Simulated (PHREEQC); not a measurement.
PHREEQC input (ion-association model, wateq4f.dat):

```
SOLUTION 1
  temp 25
  units mol/kgw
  pH 7 charge
  S(6) 0.00088
  Na 0.00088
  N(-3) 0.0004
  Cl 0.052
  Li 0.052
END
```

Output (species under 1e-12 mol/kgw left out):

```
Initial solution 1.

-----------------------------Solution composition------------------------------

	Elements           Molality       Moles

	Cl                5.200e-02   5.200e-02
	Li                5.200e-02   5.200e-02
	N(-3)             4.000e-04   4.000e-04
	Na                8.800e-04   8.800e-04
	S(6)              8.800e-04   8.800e-04

----------------------------Description of solution----------------------------

                                       pH  =   3.404      Charge balance
                                       pe  =   4.000
                        Activity of water  =   0.998
                 Ionic strength (mol/kgw)  =   5.444e-02
                       Mass of water (kg)  =   1.000e+00
                 Total alkalinity (eq/kg)  =  -4.800e-04
                       Temperature (°C)  =  25.00
                  Electrical balance (eq)  =   5.898e-17
 Percent error, 100*(Cat-|An|)/(Cat+|An|)  =   0.00
                               Iterations  =   7
                                  Total H  = 1.110145e+02
                                  Total O  = 5.550974e+01

----------------------------Distribution of species----------------------------

                                               Log       Log       Log    mole V
   Species          Molality    Activity  Molality  Activity     Gamma  cm³/mol

   H+              4.635e-04   3.941e-04    -3.334    -3.404    -0.070      0.00
   OH-             3.147e-11   2.535e-11   -10.502   -10.596    -0.094     (0)
   H2O             5.551e+01   9.982e-01     1.744    -0.001     0.000     18.07
Cl            5.200e-02
   Cl-             5.200e-02   4.197e-02    -1.284    -1.377    -0.093     (0)
Li            5.200e-02
   Li+             5.192e-02   4.303e-02    -1.285    -1.366    -0.082     (0)
   LiSO4-          8.044e-05   6.599e-05    -4.095    -4.181    -0.086     (0)
N(-3)         4.000e-04
   NH4+            3.982e-04   3.251e-04    -3.400    -3.488    -0.088     (0)
   NH4SO4-         1.793e-06   1.471e-06    -5.746    -5.832    -0.086     (0)
   NH3             4.700e-10   4.700e-10    -9.328    -9.328     0.000     (0)
Na            8.800e-04
   Na+             8.785e-04   7.190e-04    -3.056    -3.143    -0.087     (0)
   NaSO4-          1.537e-06   1.266e-06    -5.813    -5.898    -0.084     (0)
S(6)          8.800e-04
   SO4-2           7.797e-04   3.513e-04    -3.108    -3.454    -0.346     (0)
   LiSO4-          8.044e-05   6.599e-05    -4.095    -4.181    -0.086     (0)
   HSO4-           1.650e-05   1.346e-05    -4.782    -4.871    -0.088     (0)
   NH4SO4-         1.793e-06   1.471e-06    -5.746    -5.832    -0.086     (0)
   NaSO4-          1.537e-06   1.266e-06    -5.813    -5.898    -0.084     (0)

------------------------------Saturation indices-------------------------------

  Phase               SI** log IAP   log K(298 K,   1 atm)

  H2(g)           -14.81    -17.96   -3.15  H2
  H2O(g)           -1.51     -0.00    1.51  H2O
  Halite           -6.10     -4.52    1.58  NaCl
  Mirabilite       -8.63     -9.75   -1.11  Na2SO4:10H2O
  NH3(g)          -11.10     -9.33    1.77  NH3
  O2(g)           -53.57    -56.46   -2.89  O2
  Thenardite       -9.56     -9.74   -0.18  Na2SO4

**For a gas, SI = log10(fugacity). Fugacity = pressure * phi / 1 atm.
  For ideal gases, phi = 1.
```

This is a speciation only: nothing precipitates in the calculation. Species that the database lacks are ignored. Rows of some solids may be left out of the saturation table. The pe isn't typed and stays at its default of 4, so the indices of metals, sulfur and redox gases mean little.
